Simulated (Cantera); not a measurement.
# Counterflow diffusion flame

A counterflow diffusion flame at 1.01 bar, nozzles 20 mm apart: fuel side 100 % C₂H₄ at 498 K, oxidiser side 20.0 % O₂, 80.0 % N₂ at 325 K, fuel mass flux 0.72 times the oxidiser's; mixture-averaged transport, no radiation.

Model: GRI-Mech 3.0 (53 species, 325 reactions), integrated in Cantera. GRI-Mech 3.0 was tuned for natural gas; its chemistry of ethylene as a main component is partial and can be far from experiment. GRI-Mech 3.0 has no aromatics or soot, which form on the fuel side of real flames. The maximum strain rate includes the flame's own expansion and is several times the mean.

```tsv
oxidiser flux (kg/m²/s)	max strain (1/s)	mean strain (1/s)	T max (K)	peak x OH	peak x H	peak x NO	peak x CO	peak x C₂H₂
0.25	164	24.7	2126	0.00702	0.00430	0.000340	0.0835	0.0808
0.38	237	37.5	2105	0.00700	0.00464	0.000322	0.0823	0.0797
0.56	336	55.3	2086	0.00697	0.00499	0.000303	0.0815	0.0786
0.82	475	81.0	2069	0.00694	0.00535	0.000282	0.0810	0.0777
1.2	669	118	2047	0.00681	0.00568	0.000255	0.0806	0.0766
1.8	966	178	2020	0.00657	0.00599	0.000220	0.0804	0.0745
2.7	1390	267	1989	0.00623	0.00623	0.000180	0.0810	0.0717
```
x: mole fraction; the columns are a selection and need not sum to one.
